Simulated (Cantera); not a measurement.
A Cantera script and its output.

```python
import numpy as np
import cantera as ct

gas = ct.Solution("gri30.yaml")
gas.TPX = 1548, 620000, {'CH2O': 0.024, 'O2': 0.008, 'N2': 1}
reactor = ct.IdealGasConstPressureReactor(gas, energy="off", clone=False)
net = ct.ReactorNet([reactor])
net.rtol, net.atol = 1e-08, 1e-18
show = ['CH2O', 'O2', 'H2O2', 'C2H4', 'CO', 'OH', 'CO2']
times = np.geomspace(2e-05, 50, 14)

steps = ct.SolutionArray(gas, extra=["t"])
rows = []
print(f"{'t/s':>10s}{'T/K':>9s}{'P/Pa':>11s}" + "".join(f"{s:>11s}" for s in show))
for t in times:
    while net.time < t:
        t_next = net.step()
        steps.append(gas.state, t=t_next)
    rows.append([np.interp(t, steps.t, y) for y in (steps.T, steps.P, *steps(*show).X.T)])
    print(f"{t:10.3e}{rows[-1][0]:9.1f}{rows[-1][1]:11.4g}" + "".join(f"{x:11.3e}" for x in rows[-1][2:]))
rate = np.gradient(steps.T, steps.t)
print("integrator steps:", len(steps.t))
if steps.T.max() > steps.T[0] + 200:
    print(f"time of steepest temperature rise: {steps.t[rate.argmax()]:.4e} s")
gas.TPX = 1548, 620000, {'CH2O': 0.024, 'O2': 0.008, 'N2': 1}
gas.equilibrate("TP")
print(f"equilibrium (TP): T = {gas.T:.1f} K  " + "  ".join(f"{s} {gas[s].X[0]:.3e}" for s in show))
```

It prints:

```
       t/s      T/K       P/Pa       CH2O         O2       H2O2       C2H4         CO         OH        CO2
 2.000e-05   1548.0    6.2e+05  5.738e-03  5.769e-03  2.211e-05  3.410e-11  1.700e-02  2.166e-05  1.231e-04
 6.211e-05   1548.0    6.2e+05  8.869e-09  1.572e-04  6.532e-08  7.087e-15  2.026e-02  1.988e-04  2.576e-03
 1.929e-04   1548.0    6.2e+05  3.284e-09  1.487e-06  4.149e-09  7.758e-16  1.858e-02  3.348e-05  4.312e-03
 5.991e-04   1548.0    6.2e+05  1.450e-09  9.472e-08  3.928e-10  8.957e-16  1.813e-02  8.961e-06  4.765e-03
 1.860e-03   1548.0    6.2e+05  8.750e-10  8.274e-09  3.885e-11  1.043e-15  1.796e-02  2.692e-06  4.944e-03
 5.778e-03   1548.0    6.2e+05  6.939e-10  7.943e-10  3.889e-12  1.121e-15  1.788e-02  8.393e-07  5.024e-03
 1.794e-02   1548.0    6.2e+05  6.369e-10  8.132e-11  4.098e-13  1.134e-15  1.784e-02  2.713e-07  5.062e-03
 5.573e-02   1548.0    6.2e+05  6.183e-10  9.496e-12  5.021e-14  1.116e-15  1.782e-02  9.484e-08  5.082e-03
 1.731e-01   1548.0    6.2e+05  6.117e-10  1.946e-12  1.139e-14  1.081e-15  1.781e-02  4.514e-08  5.093e-03
 5.375e-01   1548.0    6.2e+05  6.104e-10  1.320e-12  7.997e-15  1.008e-15  1.780e-02  3.783e-08  5.099e-03
 1.669e+00   1548.0    6.2e+05  6.104e-10  1.295e-12  7.841e-15  8.208e-16  1.780e-02  3.746e-08  5.101e-03
 5.184e+00   1548.0    6.2e+05  6.104e-10  1.295e-12  7.841e-15  4.447e-16  1.780e-02  3.746e-08  5.101e-03
 1.610e+01   1548.0    6.2e+05  6.104e-10  1.295e-12  7.841e-15  1.109e-16  1.780e-02  3.746e-08  5.101e-03
 5.000e+01   1548.0    6.2e+05  6.104e-10  1.295e-12  7.841e-15  7.107e-17  1.780e-02  3.746e-08  5.101e-03
integrator steps: 2474
equilibrium (TP): T = 1548.0 K  CH2O 6.105e-10  O2 1.295e-12  H2O2 7.840e-15  C2H4 7.841e-17  CO 1.780e-02  OH 3.746e-08  CO2 5.100e-03
```

Model: GRI-Mech 3.0 (53 species, 325 reactions), integrated in Cantera.
